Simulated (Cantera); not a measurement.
What does this Cantera script print?

```python
import numpy as np
import cantera as ct

gas_names = [...]  # 87 gases of nasa_gas.yaml made of C, H, Si
cond_names = """
    C(gr) C6H6(L) C7H8(L) C8H18(L),n-octa Si(cr) Si(L) SiC(b)
""".split()


# ... load() reads the species with a 1 bar reference pressure and builds the phases ...
atoms = {
    'CH3SiH3': {'C': 1, 'H': 6, 'Si': 1},
    'C2H2': {'C': 2, 'H': 2},
    'H2': {'H': 2},
}
top_T = {'C(gr)': 4500, 'SiC(b)': 3050}  # K; cautious upper limits of use, not melting points


# ... equilibrate(T, P, feed) seeds the gas with the atoms and calls Mixture.equilibrate('TP', solver="vcs", rtol=1e-11, max_steps=5000) ...
results = []
P = 100000  # Pa
for T in [1875, 1900, 1925, 1950, 1975, 2000, 2025, 2050, 2075, 2100, 2125, 2150, 2175]:
    for m in [0.0079, 0.023, 0.038, 0.053, 0.068, 0.083, 0.099, 0.11, 0.13, 0.14, 0.16, 0.17]:
        feed = {'CH3SiH3': 1, 'C2H2': m, 'H2': 85}  # mol
        mix = equilibrate(T, P, feed)
        results.append((T, P, feed, dict(zip(mix.species_names, mix.species_moles))))

for T, P, feed, n in results:
    print(f"{T:7g} {feed['C2H2']:10.4g}  " + (" + ".join(c for c in cond_names if n.get(c, 0) > 1e-12) or "gas only"))
```

Output:

```
   1875     0.0079  SiC(b)
   1875      0.023  SiC(b)
   1875      0.038  SiC(b)
   1875      0.053  SiC(b)
   1875      0.068  C(gr) + SiC(b)
   1875      0.083  C(gr) + SiC(b)
   1875      0.099  C(gr) + SiC(b)
   1875       0.11  C(gr) + SiC(b)
   1875       0.13  C(gr) + SiC(b)
   1875       0.14  C(gr) + SiC(b)
   1875       0.16  C(gr) + SiC(b)
   1875       0.17  C(gr) + SiC(b)
   1900     0.0079  SiC(b)
   1900      0.023  SiC(b)
   1900      0.038  SiC(b)
   1900      0.053  SiC(b)
   1900      0.068  C(gr) + SiC(b)
   1900      0.083  C(gr) + SiC(b)
   1900      0.099  C(gr) + SiC(b)
   1900       0.11  C(gr) + SiC(b)
   1900       0.13  C(gr) + SiC(b)
   1900       0.14  C(gr) + SiC(b)
   1900       0.16  C(gr) + SiC(b)
   1900       0.17  C(gr) + SiC(b)
   1925     0.0079  SiC(b)
   1925      0.023  SiC(b)
   1925      0.038  SiC(b)
   1925      0.053  SiC(b)
   1925      0.068  C(gr) + SiC(b)
   1925      0.083  C(gr) + SiC(b)
   1925      0.099  C(gr) + SiC(b)
   1925       0.11  C(gr) + SiC(b)
   1925       0.13  C(gr) + SiC(b)
   1925       0.14  C(gr) + SiC(b)
   1925       0.16  C(gr) + SiC(b)
   1925       0.17  C(gr) + SiC(b)
   1950     0.0079  SiC(b)
   1950      0.023  SiC(b)
   1950      0.038  SiC(b)
   1950      0.053  SiC(b)
   1950      0.068  SiC(b)
   1950      0.083  C(gr) + SiC(b)
   1950      0.099  C(gr) + SiC(b)
   1950       0.11  C(gr) + SiC(b)
   1950       0.13  C(gr) + SiC(b)
   1950       0.14  C(gr) + SiC(b)
   1950       0.16  C(gr) + SiC(b)
   1950       0.17  C(gr) + SiC(b)
   1975     0.0079  SiC(b)
   1975      0.023  SiC(b)
   1975      0.038  SiC(b)
   1975      0.053  SiC(b)
   1975      0.068  SiC(b)
   1975      0.083  C(gr) + SiC(b)
   1975      0.099  C(gr) + SiC(b)
   1975       0.11  C(gr) + SiC(b)
   1975       0.13  C(gr) + SiC(b)
   1975       0.14  C(gr) + SiC(b)
   1975       0.16  C(gr) + SiC(b)
   1975       0.17  C(gr) + SiC(b)
   2000     0.0079  SiC(b)
   2000      0.023  SiC(b)
   2000      0.038  SiC(b)
   2000      0.053  SiC(b)
   2000      0.068  SiC(b)
   2000      0.083  SiC(b)
   2000      0.099  C(gr) + SiC(b)
   2000       0.11  C(gr) + SiC(b)
   2000       0.13  C(gr) + SiC(b)
   2000       0.14  C(gr) + SiC(b)
   2000       0.16  C(gr) + SiC(b)
   2000       0.17  C(gr) + SiC(b)
   2025     0.0079  SiC(b)
   2025      0.023  SiC(b)
   2025      0.038  SiC(b)
   2025      0.053  SiC(b)
   2025      0.068  SiC(b)
   2025      0.083  SiC(b)
   2025      0.099  C(gr) + SiC(b)
   2025       0.11  C(gr) + SiC(b)
   2025       0.13  C(gr) + SiC(b)
   2025       0.14  C(gr) + SiC(b)
   2025       0.16  C(gr) + SiC(b)
   2025       0.17  C(gr) + SiC(b)
   2050     0.0079  SiC(b)
   2050      0.023  SiC(b)
   2050      0.038  SiC(b)
   2050      0.053  SiC(b)
   2050      0.068  SiC(b)
   2050      0.083  SiC(b)
   2050      0.099  SiC(b)
   2050       0.11  SiC(b)
   2050       0.13  C(gr) + SiC(b)
   2050       0.14  C(gr) + SiC(b)
   2050       0.16  C(gr) + SiC(b)
   2050       0.17  C(gr) + SiC(b)
   2075     0.0079  SiC(b)
   2075      0.023  SiC(b)
   2075      0.038  SiC(b)
   2075      0.053  SiC(b)
   2075      0.068  SiC(b)
   2075      0.083  SiC(b)
   2075      0.099  SiC(b)
   2075       0.11  SiC(b)
   2075       0.13  C(gr) + SiC(b)
   2075       0.14  C(gr) + SiC(b)
   2075       0.16  C(gr) + SiC(b)
   2075       0.17  C(gr) + SiC(b)
   2100     0.0079  SiC(b)
   2100      0.023  SiC(b)
   2100      0.038  SiC(b)
   2100      0.053  SiC(b)
   2100      0.068  SiC(b)
   2100      0.083  SiC(b)
   2100      0.099  SiC(b)
   2100       0.11  SiC(b)
   2100       0.13  SiC(b)
   2100       0.14  SiC(b)
   2100       0.16  C(gr) + SiC(b)
   2100       0.17  C(gr) + SiC(b)
   2125     0.0079  SiC(b)
   2125      0.023  SiC(b)
   2125      0.038  SiC(b)
   2125      0.053  SiC(b)
   2125      0.068  SiC(b)
   2125      0.083  SiC(b)
   2125      0.099  SiC(b)
   2125       0.11  SiC(b)
   2125       0.13  SiC(b)
   2125       0.14  SiC(b)
   2125       0.16  SiC(b)
   2125       0.17  C(gr) + SiC(b)
   2150     0.0079  SiC(b)
   2150      0.023  SiC(b)
   2150      0.038  SiC(b)
   2150      0.053  SiC(b)
   2150      0.068  SiC(b)
   2150      0.083  SiC(b)
   2150      0.099  SiC(b)
   2150       0.11  SiC(b)
   2150       0.13  SiC(b)
   2150       0.14  SiC(b)
   2150       0.16  SiC(b)
   2150       0.17  SiC(b)
   2175     0.0079  SiC(b)
   2175      0.023  SiC(b)
   2175      0.038  SiC(b)
   2175      0.053  SiC(b)
   2175      0.068  SiC(b)
   2175      0.083  SiC(b)
   2175      0.099  SiC(b)
   2175       0.11  SiC(b)
   2175       0.13  SiC(b)
   2175       0.14  SiC(b)
   2175       0.16  SiC(b)
   2175       0.17  SiC(b)
```

Cantera equilibrium calculation (NASA polynomials, part measured and part estimated; ideal gas, pure solids and liquids). The feed counts by its element totals alone.
